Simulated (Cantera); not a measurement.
# Reactions in the system Ca-N-O

Standard-state values (1 bar) from the NASA 1993 polynomials, evaluated with Cantera. Values are per mole of reaction as written; species without (g) are pure solids or liquids, kept so even where they would boil at 1 bar.

2 NO₂(g) + 4 Ca ⇌ N₂(g) + 4 CaO

```json
[
 {"T (K)": "973", "ΔH° (kJ)": "-2599.3", "ΔS° (J/K)": "-286.7", "ΔG° (kJ)": "-2320.3", "log10 K": "124.56", "condensed phases": "Ca(s), CaO(s)"},
 {"T (K)": "1048", "ΔH° (kJ)": "-2598.5", "ΔS° (J/K)": "-285.9", "ΔG° (kJ)": "-2298.8", "log10 K": "114.58", "condensed phases": "Ca(s), CaO(s)"},
 {"T (K)": "1123", "ΔH° (kJ)": "-2632.3", "ΔS° (J/K)": "-316.3", "ΔG° (kJ)": "-2277.1", "log10 K": "105.92", "condensed phases": "Ca(l), CaO(s)"},
 {"T (K)": "1198", "ΔH° (kJ)": "-2633.0", "ΔS° (J/K)": "-316.8", "ΔG° (kJ)": "-2253.4", "log10 K": "98.25", "condensed phases": "Ca(l), CaO(s)"},
 {"T (K)": "1273", "ΔH° (kJ)": "-2633.5", "ΔS° (J/K)": "-317.3", "ΔG° (kJ)": "-2229.6", "log10 K": "91.49", "condensed phases": "Ca(l), CaO(s)"},
 {"T (K)": "1348", "ΔH° (kJ)": "-2634.1", "ΔS° (J/K)": "-317.7", "ΔG° (kJ)": "-2205.8", "log10 K": "85.47", "condensed phases": "Ca(l), CaO(s)"}
]
```

Ca + NO(g) ⇌ N(g) + CaO

| T (K) | ΔH° (kJ) | ΔS° (J/K) | ΔG° (kJ) | log10 K | condensed phases |
|---|---|---|---|---|---|
| 973 | -248.1 | -51.6 | -197.9 | 10.62 | Ca(s), CaO(s) |
| 1048 | -247.5 | -51.1 | -194.0 | 9.67 | Ca(s), CaO(s) |
| 1123 | -255.6 | -58.3 | -190.1 | 8.84 | Ca(l), CaO(s) |
| 1198 | -255.4 | -58.1 | -185.8 | 8.10 | Ca(l), CaO(s) |
| 1273 | -255.2 | -58.0 | -181.4 | 7.44 | Ca(l), CaO(s) |
| 1348 | -255.0 | -57.8 | -177.1 | 6.86 | Ca(l), CaO(s) |
